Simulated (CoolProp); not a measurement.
A single-stage vapour-compression cycle with R1123: evaporating at 235.15 K (dew point), condensing at 268.15 K (bubble point), superheat 8 K, subcooling 2 K, compressor efficiency 0.8, no pressure losses. Each further row changes one setting.

Computed with CoolProp (reference Helmholtz-energy equation of state, Akasaka 2020).

| case | cooling COP | pressure ratio | discharge temperature (K) | refrigerating effect (kJ/kg) | volumetric capacity (kJ/m³) |
|---|---|---|---|---|---|
| as stated | (withheld) | 3.18 | 295.4 | 171 | 2190 |
| evaporating temperature 240.15 K | (withheld) | (withheld) | 291.9 | 174 | 2680 |
| condensing temperature 263.15 K | (withheld) | (withheld) | 288.1 | 178 | 2280 |
| subcooling 7 K | 5.07 | 3.18 | 295.4 | 178 | 2280 |
| superheat 18 K | (withheld) | 3.18 | 305.8 | 179 | 2180 |
| compressor efficiency 0.7 | 4.26 | 3.18 | 300.7 | 171 | 2190 |

**Question.** What belongs in the gaps?

**Answer.** 
- as stated, cooling COP: 4.87
- evaporating temperature 240.15 K, cooling COP: 5.98
- evaporating temperature 240.15 K, pressure ratio: 2.61
- condensing temperature 263.15 K, cooling COP: 5.89
- condensing temperature 263.15 K, pressure ratio: 2.73
- superheat 18 K, cooling COP: 4.85
